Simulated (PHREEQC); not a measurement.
PHREEQC input (ion-association model, phreeqc.dat):

```
SOLUTION 1
  temp 55
  units mol/kgw
  pH 7 charge
  F 0.017
  K 0.017
END
```

Output:

```
Initial solution 1.

-----------------------------Solution composition------------------------------

	Elements           Molality       Moles

	F                 1.700e-02   1.700e-02
	K                 1.700e-02   1.700e-02

----------------------------Description of solution----------------------------

                                       pH  =   7.354      Charge balance
                                       pe  =   4.000
    Specific Conductance (µS/cm,  55°C)  = 3512
                        Density (g/cm³)  =   0.98652
                               Volume (L)  =   1.01466
                        Activity of water  =   0.999
                 Ionic strength (mol/kgw)  =   1.700e-02
                       Mass of water (kg)  =   1.000e+00
                 Total alkalinity (eq/kg)  =   8.987e-19
                       Temperature (°C)  =  55.00
                  Electrical balance (eq)  =  -3.843e-18
 Percent error, 100*(Cat-|An|)/(Cat+|An|)  =  -0.00
                               Iterations  =   4
                                  Total H  = 1.110124e+02
                                  Total O  = 5.550622e+01

----------------------------Distribution of species----------------------------

                                               Log       Log       Log    mole V
   Species          Molality    Activity  Molality  Activity     Gamma  cm³/mol

   OH-             1.904e-06   1.654e-06    -5.720    -5.781    -0.061     -3.72
   H+              4.969e-08   4.422e-08    -7.304    -7.354    -0.051      0.00
   H2O             5.551e+01   9.994e-01     1.744    -0.000     0.000     18.28
F             1.700e-02
   F-              1.700e-02   1.477e-02    -1.770    -1.831    -0.061     -1.52
   HF              1.726e-06   1.733e-06    -5.763    -5.761     0.002     13.45
   HF2-            1.284e-07   1.120e-07    -6.891    -6.951    -0.060     22.75
H(0)          2.103e-26
   H2              1.051e-26   1.055e-26   -25.978   -25.977     0.002     28.58
K             1.700e-02
   K+              1.700e-02   1.478e-02    -1.770    -1.830    -0.061      9.76
O(0)          4.662e-32
   O2              2.331e-32   2.340e-32   -31.632   -31.631     0.002     32.16

------------------------------Saturation indices-------------------------------

  Phase               SI** log IAP   log K(328 K,   1 atm)

  H2(g)           -22.84    -25.98   -3.14  H2
  H2O(g)           -0.81     -0.00    0.81  H2O
  O2(g)           -28.58    -31.63   -3.05  O2

**For a gas, SI = log10(fugacity). Fugacity = pressure * phi / 1 atm.
  For ideal gases, phi = 1.
```

This is a speciation only: nothing precipitates in the calculation. Away from 25 °C the constants follow the database's enthalpies or fits; those with neither stay at their 25 °C values. Rows of some solids may be left out of the saturation table. The pe isn't typed and stays at its default of 4, so the indices of metals, sulfur and redox gases mean little. Solids whose constants lack an enthalpy keep their 25 °C log K in the table.
